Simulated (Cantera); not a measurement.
Input: 1 mol CHF3, 0.1 mol CH4, held at 2075 K.

Points: P (Pa) = 1, 5.2, 27, 140, 720, 3700, 19000, 100000.

Cantera's Mixture.equilibrate('TP', solver="vcs", rtol=1e-11, max_steps=5000) on the NASA tables stopped like this:

```
ERROR: FAILURE its = 5001!

*******************************************************************************
CanteraError thrown by MultiPhase::equilibrate:
VCS solver failed. Return code: -1
*******************************************************************************
```

Question: What got this run through?

Answer: Several could match; the one computed here: The failure is numerical, not chemical. The same input converged with solver="gibbs", rtol=1e-10, max_steps=50000, and the result passed a check of the equilibrium conditions:
```
log10 of partial pressures in bar; condensed amounts in mol
      P/Pa        HF         F       CF4       CF2       CF3     C(gr)
         1    -5.327    -5.289   -10.563    -6.975   -10.248     1.058
       5.2    -4.596    -4.618    -7.880    -5.633    -8.235    0.9616
        27    -3.839    -4.048    -5.599    -4.493    -6.525    0.7561
       140    -3.055    -3.654    -4.026    -3.706    -5.344    0.6282
       720    -2.292    -3.396    -2.993    -3.190    -4.570    0.6366
      3700    -1.557    -3.189    -2.165    -2.776    -3.949    0.6643
   1.9e+04    -0.837    -3.000    -1.409    -2.397    -3.382    0.6821
     1e+05    -0.112    -2.815    -0.668    -2.027    -2.826    0.6915
```

The gas is ideal and each condensed phase is pure. Gases not in the tables: C2F6 and larger saturated fluorocarbons.
